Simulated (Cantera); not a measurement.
A Cantera script and what it prints.

```python
import numpy as np
import cantera as ct

gas_names = """
    CL CLO CL2 H HCL HNO HNO2 HNO3 HOCL HO2 H2 H2O H2O2 N NH NH2 NH3 NH2OH NO NO2 NO3 N2 N2H2 N2H4 N2O O
    OH O2 O3 Ti TiCL TiCL2 TiCL3 TiCL4 TiO TiOCL TiOCL2 TiO2
""".split()
cond_names = """
    H2O(s) H2O(L) NH4CL(a) NH4CL(b) Ti(a) Ti(b) Ti(L) TiCL2(s) TiCL3(s) TiCL4(L) TiN(s) TiN(L) TiO(a)
    TiO(b) TiO(L) TiO2(ru) TiO2(L) Ti2O3(a) Ti2O3(b) Ti2O3(L) Ti3O5(a) Ti3O5(b) Ti3O5(L) Ti4O7(s)
    Ti4O7(L)
""".split()


# ... load() reads the species with a 1 bar reference pressure and builds the phases ...
atoms = {
    'TiCl4': {'Ti': 1, 'CL': 4},
    'H2O': {'H': 2, 'O': 1},
    'N2': {'N': 2},
}
top_T = {'TiCL2(s)': 1300, 'TiCL3(s)': 1000}  # K; cautious upper limits of use, not melting points


# ... equilibrate(T, P, feed) seeds the gas with the atoms and calls Mixture.equilibrate('TP', solver="vcs", rtol=1e-11, max_steps=5000) ...
results = []
feed = {'TiCl4': 1, 'H2O': 0.12, 'N2': 99}  # mol
T = 1975  # K
P = 58000  # Pa
mix = equilibrate(T, P, feed)
results.append((T, P, feed, dict(zip(mix.species_names, mix.species_moles))))
print(gas.report(threshold=1e-06))
for i in range(1, mix.n_phases):
    print(f"{mix.phase(i).name:16s} {mix.phase_moles(i):12.5e} mol")
```

Output:

```
       temperature   1975 K
          pressure   58000 Pa
           density   0.10386 kg/m^3
  mean mol. weight   29.404 kg/kmol
   phase of matter   gas

                          1 kg             1 kmol
                     ---------------   ---------------
          enthalpy        1.7161e+06        5.0459e+07  J
   internal energy        1.1576e+06        3.4038e+07  J
           entropy            8815.7        2.5922e+05  J/K
    Gibbs function       -1.5695e+07        -4.615e+08  J
 heat capacity c_p            1239.4             36444  J/K
 heat capacity c_v            956.65             28130  J/K

                      mass frac. Y      mole frac. X     chem. pot. / RT
                     ---------------   ---------------   ---------------
                CL         0.0062633         0.0051951            -21.09
               CL2        8.4143e-05        3.4896e-05           -42.181
                 H        3.7892e-08        1.1053e-06           -17.386
               HCL          0.002952         0.0023808           -38.476
                NO        1.2174e-06         1.193e-06           -37.951
                N2           0.93647           0.98294            -27.46
             TiCL2        0.00020549        5.0874e-05           -65.957
             TiCL3          0.025815         0.0049221           -87.047
             TiCL4          0.026625         0.0041277           -108.14
            TiOCL2         0.0015803         0.0003448           -90.177
     [  +28 minor]        2.1426e-06        1.1884e-06

Ti(L)             0.00000e+00 mol
TiCL4(L)          0.00000e+00 mol
TiN(s)            0.00000e+00 mol
TiO(b)            0.00000e+00 mol
TiO2(ru)          0.00000e+00 mol
Ti2O3(b)          0.00000e+00 mol
Ti3O5(b)          0.00000e+00 mol
Ti4O7(L)          1.21499e-02 mol
```

These are equilibrium values from Cantera (NASA tables, ideal gas, pure condensed phases), not measurements of a reactor. The tables' values for TiCl2 are old estimates; treat these amounts as uncertain. Condensed phases not in the tables: Magnéli phases beyond Ti4O7.
